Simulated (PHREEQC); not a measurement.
Predominance of As at 25 °C: total As 0.0009 mol/kgw, in an inert sodium salt; pH is set by adding NaOH or an inert acid, and the ionic strength runs from 0.0037 to 0.14 mol/kgw over the map. No CO2 enters from the air. The second axis is pe, inside the stability field of water, with full redox equilibrium. The run lets Arsenolite, As_native precipitate or redissolve, and no other solid.  Each point names the form that holds most of the As.

Model: ion-association model, wateq4f.dat, run in PHREEQC.

At pe = 17, how does the predominant form change with pH (grid from 1 to 3, step 1)?

H3AsO4 (aq) at pH 1 to 2; H2AsO4- at pH 3.

At pe = 3, how does the predominant form change with pH (grid from 1 to 13, step 1)?

H3AsO3 (aq) at pH 1 to 5; H2AsO4- at pH 6 to 7; HAsO4-2 at pH 8 to 11; AsO4-3 at pH 12 to 13.

Phases and species missing from the database can't appear, and slow reactions may keep a real system off this map.
